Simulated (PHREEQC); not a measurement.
**Arsenic or selenium liquor: speciation**

Solution (25 °C): 2.8 mmol/kgw NaAsO2, 140 mmol/kgw NH3 and 6.3 mmol/kgw NaCl. Closed to the air; pH follows from the charge balance.

Computed with PHREEQC (ion-association model, wateq4f.dat).

Each row changes one thing in this solution. No solid was allowed to form.

| case | pH | ionic strength (mol/kgw) | NH4+ (mol/kgw) | SI of Halite (NaCl) |
|---|---|---|---|---|
| as made | 11.20 | 0.0108 | 0.00172 | -5.92 |
| NH3 from 0.14 to 0.014 mol/kgw | 10.71 | 0.00961 | 0.000507 | -5.91 |
| NaAsO2 from 0.0028 to 0.0056 mol/kgw | 11.20 | 0.0136 | 0.00173 | ___ |
| NH3 from 0.14 to 0.07 mol/kgw | 11.05 | 0.0103 | 0.00121 | -5.91 |
| NaAsO2 left out | 11.19 | 0.00801 | 0.00171 | ___ |

**Question.** Complete the blanks.

**Answer.** 
- NaAsO2 from 0.0028 to 0.0056 mol/kgw, SI of Halite (NaCl): -5.81
- NaAsO2 left out, SI of Halite (NaCl): -6.06
